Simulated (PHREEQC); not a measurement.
PHREEQC input (Pitzer model, pitzer.dat):

```
SOLUTION 1
  temp 25
  units mol/kgw
  pH 7 charge
  Na 0.0019
  Cl 0.223
  Sr 0.0065
  Li 0.21
END
```

Output (species under 1e-10 mol/kgw left out):

```
Initial solution 1.

-----------------------------Solution composition------------------------------

	Elements           Molality       Moles

	Cl                2.230e-01   2.230e-01
	Li                2.100e-01   2.100e-01
	Na                1.900e-03   1.900e-03
	Sr                6.500e-03   6.500e-03

----------------------------Description of solution----------------------------

                                       pH  =  11.068      Charge balance
                                       pe  =   4.000
    Specific Conductance (µS/cm,  25°C)  = 20373
                        Density (g/cm³)  =   1.00323
                               Volume (L)  =   1.00676
                        Activity of water  =   0.993
                 Ionic strength (mol/kgw)  =   2.314e-01
                       Mass of water (kg)  =   1.000e+00
                 Total alkalinity (eq/kg)  =   1.900e-03
                       Temperature (°C)  =  25.00
                  Electrical balance (eq)  =  -1.372e-11
 Percent error, 100*(Cat-|An|)/(Cat+|An|)  =  -0.00
                               Iterations  =  12
                         Gamma iterations  =   3
                      Osmotic coefficient  =   0.93735
                         Density of water  =   0.99704
                                  Total H  = 1.110143e+02
                                  Total O  = 5.550812e+01

----------------------------Distribution of species----------------------------

                                                    MacInnes  MacInnes
                                MacInnes       Log       Log       Log    mole V
   Species          Molality    Activity  Molality  Activity     Gamma  cm³/mol

   OH-             1.900e-03   1.175e-03    -2.721    -2.930    -0.209     -3.43
   H2O             5.551e+01   9.925e-01     1.744    -0.003     0.000     18.07
Cl            2.230e-01
   Cl-             2.230e-01   1.574e-01    -0.652    -0.803    -0.151     18.49
Li            2.100e-01
   Li+             2.100e-01   1.685e-01    -0.678    -0.773    -0.096     -1.00
Na            1.900e-03
   Na+             1.900e-03   1.465e-03    -2.721    -2.834    -0.113     -0.89
Sr            6.500e-03
   Sr+2            6.500e-03   2.033e-03    -2.187    -2.692    -0.505    -16.90

------------------------------Saturation indices-------------------------------

  Phase               SI** log IAP   log K(298 K,   1 atm)

  H2O(g)           -1.51     -0.00    1.50  H2O
  Halite           -5.22     -3.64    1.58  NaCl

**For a gas, SI = log10(fugacity). Fugacity = pressure * phi / 1 atm.
  For ideal gases, phi = 1.
```

Precipitation was switched off in this run. Rows of some solids may be left out of the saturation table. The pe isn't typed and stays at its default of 4, so the indices of metals, sulfur and redox gases mean little.
